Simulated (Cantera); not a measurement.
An adiabatic, constant-volume homogeneous reactor starts with C2H4 : O2 : N2 = 1 : 6.82 : 25.6 (molar parts), equivalence ratio 0.44, at 1250 K and 0.660 bar. Integrator tolerance rtol = 1e-08.

Computed with Cantera and GRI-Mech 3.0 (53 species, 325 reactions). GRI-Mech 3.0 was tuned for natural gas; its chemistry of ethylene as a main component is partial and can be far from experiment.

Problem. What does this change do: initial temperature 1250 to 1325 K?

Solution. 
| quantity | before | after |
|---|---|---|
| time of steepest temperature rise | 0.245 ms | 0.145 ms |
| temperature at 0.200 s | 2433 K | 2475 K |
| equilibrium temperature | 2433 K | 2475 K |
| x(C2H4) at 0.200 s | <1e-12 (gas-phase equilibrium <1e-12) | <1e-12 (gas-phase equilibrium <1e-12) |
| x(O2) at 0.200 s | 0.106 (gas-phase equilibrium 0.106) | 0.105 (gas-phase equilibrium 0.105) |
| x(C2H) at 0.200 s | <1e-12 (gas-phase equilibrium <1e-12) | <1e-12 (gas-phase equilibrium <1e-12) |
| x(OH) at 0.200 s | 0.00686 (gas-phase equilibrium 0.00686) | 0.00787 (gas-phase equilibrium 0.00787) |
| x(NO2) at 0.200 s | 1.09e-5 (gas-phase equilibrium 1.09e-5) | 1.10e-5 (gas-phase equilibrium 1.10e-5) |
